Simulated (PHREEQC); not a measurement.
PHREEQC input (ion-association model, phreeqc.dat):

```
SOLUTION 1
  temp 20
  units mol/kgw
  pH 7 charge
  S(6) 7.1e-05
  B 0.12
END
```

Output (species under 1e-10 mol/kgw left out):

```
Initial solution 1.

-----------------------------Solution composition------------------------------

	Elements           Molality       Moles

	B                 1.200e-01   1.200e-01
	S(6)              7.100e-05   7.100e-05

----------------------------Description of solution----------------------------

                                       pH  =   3.856      Charge balance
                                       pe  =   4.000
    Specific Conductance (µS/cm,  20°C)  = 53
                        Density (g/cm³)  =   1.00096
                               Volume (L)  =   1.00646
                        Activity of water  =   0.998
                 Ionic strength (mol/kgw)  =   2.118e-04
                       Mass of water (kg)  =   1.000e+00
                 Total alkalinity (eq/kg)  =  -1.420e-04
                       Temperature (°C)  =  20.00
                  Electrical balance (eq)  =   5.600e-17
 Percent error, 100*(Cat-|An|)/(Cat+|An|)  =   0.00
                               Iterations  =   7
                                  Total H  = 1.113726e+02
                                  Total O  = 5.586650e+01

----------------------------Distribution of species----------------------------

                                               Log       Log       Log    mole V
   Species          Molality    Activity  Molality  Activity     Gamma  cm³/mol

   H+              1.416e-04   1.394e-04    -3.849    -3.856    -0.007      0.00
   H2O             5.551e+01   9.980e-01     1.744    -0.001     0.000     18.05
B             1.200e-01
   H3BO3           1.200e-01   1.200e-01    -0.921    -0.921     0.000     38.83
   H2BO3-          4.592e-07   4.516e-07    -6.338    -6.345    -0.007     (0)
S(6)          7.100e-05
   SO4-2           7.019e-05   6.569e-05    -4.154    -4.183    -0.029     13.74
   HSO4-           8.133e-07   7.999e-07    -6.090    -6.097    -0.007     39.89

------------------------------Saturation indices-------------------------------

  Phase               SI** log IAP   log K(293 K,   1 atm)

  H2(g)           -15.75    -18.84   -3.09  H2
  H2O(g)           -1.63     -0.00    1.63  H2O
  O2(g)           -53.49    -56.34   -2.85  O2

**For a gas, SI = log10(fugacity). Fugacity = pressure * phi / 1 atm.
  For ideal gases, phi = 1.
```

Precipitation was switched off in this run. Complexes and solids missing from the database can't appear. Rows of some solids may be left out of the saturation table. The pe isn't typed and stays at its default of 4, so the indices of metals, sulfur and redox gases mean little.
